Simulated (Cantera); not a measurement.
A Cantera script and what it prints.

```python
import numpy as np
import cantera as ct

gas_names = """
    F FO FO2 F2 F2O FS2F,fluorodisu N NF NF2 NF3 NO NO2 NO3 N2 N2O O O2 O3 S SF SF2 SF3 SF4 SF5 SF6 SN
    SO SOF2 SO2 SO2F2 SO3 S2 S2F2,thiothiony S2O S8
""".split()
cond_names = """
    S(cr1) S(cr2) S(L)
""".split()


# ... load() reads the species with a 1 bar reference pressure and builds the phases ...
atoms = {
    'SF6': {'S': 1, 'F': 6},
    'O2': {'O': 2},
    'N2': {'N': 2},
}
top_T = {}  # K; cautious upper limits of use, not melting points


# ... equilibrate(T, P, feed) seeds the gas with the atoms and calls Mixture.equilibrate('TP', solver="vcs", rtol=1e-11, max_steps=5000) ...
results = []
feed = {'SF6': 1, 'O2': 0.05, 'N2': 20}  # mol
T = 3248.15  # K
P = 40000  # Pa
mix = equilibrate(T, P, feed)
results.append((T, P, feed, dict(zip(mix.species_names, mix.species_moles))))
x = sorted(zip(gas.X, gas.species_names), reverse=True)
print(f"T = {T:g} K  P = {P:g} Pa  gas = {mix.phase_moles(0):.4g} mol")
print("   x: " + "  ".join(f"{s} {v:.3e}" for v, s in x if v > 0.001))
print("   condensed (mol): " + ("  ".join(f"{mix.phase(i).name} {mix.phase_moles(i):.4g}"
      for i in range(1, mix.n_phases) if mix.phase_moles(i) > 1e-12) or "none"))
```

Output:

```
T = 3248.15 K  P = 40000 Pa  gas = 26.96 mol
   x: N2 7.415e-01  F 2.212e-01  S 3.057e-02  SO 1.983e-03  S2 1.527e-03  SF 1.334e-03  O 1.236e-03
   condensed (mol): none
```

Cantera equilibrium calculation (NASA polynomials, part measured and part estimated; ideal gas, pure solids and liquids).
